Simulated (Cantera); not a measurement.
What does this Cantera script print?

```python
import numpy as np
import cantera as ct

gas_names = """
    CH3CL CHCL3 C3H8 CCL4 CL2
""".split()
cond_names = """
    Ti(a) Ti(b) Ti(L) TiCL4(L) TiC(s) TiC(L)
""".split()


def load(file, names, dense=False):
    # The tables refer to 1 bar. Condensed volumes are neglected.
    table = {s.name: s for s in ct.Species.list_from_file(file)}
    out = []
    for n in names:
        d = dict(table[n].input_data)
        d["thermo"] = dict(d["thermo"], **{"reference-pressure": 1e5})
        if dense:
            d["equation-of-state"] = {"model": "constant-volume", "density": "1e6 g/cm^3"}
        out.append(ct.Species.from_dict(d))
    return out


species = {s.name: s for s in load("nasa_gas.yaml", gas_names) + load("nasa_condensed.yaml", cond_names)}
# Each term lists the table entries of one substance; the one whose range holds T is used.
reactions = {
    '5 CH3Cl(g) + 2 Ti + CHCl3(g) = 2 C3H8(g) + 2 TiCl4':
        [(-5, ['CH3CL']), (-2, ['Ti(a)', 'Ti(b)', 'Ti(L)']), (-1, ['CHCL3']), (2, ['C3H8']), (2, ['TiCL4(L)'])],
    'CCl4(g) + Ti = TiC + 2 Cl2(g)':
        [(-1, ['CCL4']), (-1, ['Ti(a)', 'Ti(b)', 'Ti(L)']), (1, ['TiC(s)', 'TiC(L)']), (2, ['CL2'])],
}


def pick(names, T):
    return next(species[n] for n in names if species[n].thermo.min_temp <= T <= species[n].thermo.max_temp)


results = []
for label, terms in reactions.items():
    print(label)
    print("     T/K   dH/kJ  dS/(J/K)   dG/kJ   log10 K")
    for T in [300, 400, 425, 450, 475, 500, 525]:
        used = [(nu, pick(names, T)) for nu, names in terms]
        dH = sum(nu * s.thermo.h(T) for nu, s in used) / 1e6
        dS = sum(nu * s.thermo.s(T) for nu, s in used) / 1e3
        dG = dH - T * dS / 1e3
        logK = -dG * 1e6 / (ct.gas_constant * T * np.log(10))
        results.append((label, T, dH, dS, dG, logK, [s.name for _, s in used]))
        print(f"{T:8g} {dH:8.1f} {dS:8.1f} {dG:8.1f} {logK:8.2f}")
```

Output:

```
5 CH3Cl(g) + 2 Ti + CHCl3(g) = 2 C3H8(g) + 2 TiCl4
     T/K   dH/kJ  dS/(J/K)   dG/kJ   log10 K
     300  -1304.7   -482.4  -1160.0   201.98
     400  -1293.3   -449.5  -1113.5   145.41
     425  -1290.6   -442.8  -1102.4   135.49
     450  -1287.9   -436.6  -1091.4   126.68
     475  -1285.1   -430.7  -1080.5   118.82
     500  -1282.4   -425.2  -1069.8   111.76
     525  -1279.8   -420.0  -1059.3   105.39
CCl4(g) + Ti = TiC + 2 Cl2(g)
     T/K   dH/kJ  dS/(J/K)   dG/kJ   log10 K
     300    -88.3    129.5   -127.2    22.14
     400    -89.0    127.6   -140.0    18.29
     425    -89.2    127.2   -143.2    17.60
     450    -89.3    126.8   -146.4    16.99
     475    -89.5    126.5   -149.6    16.45
     500    -89.7    126.1   -152.7    15.95
     525    -89.8    125.8   -155.9    15.51
```

Standard-state values (1 bar) from the NASA 1993 polynomials, evaluated with Cantera. TiC: taken at fixed stoichiometry. Condensed species are held in their standard states even where they would react or evaporate.
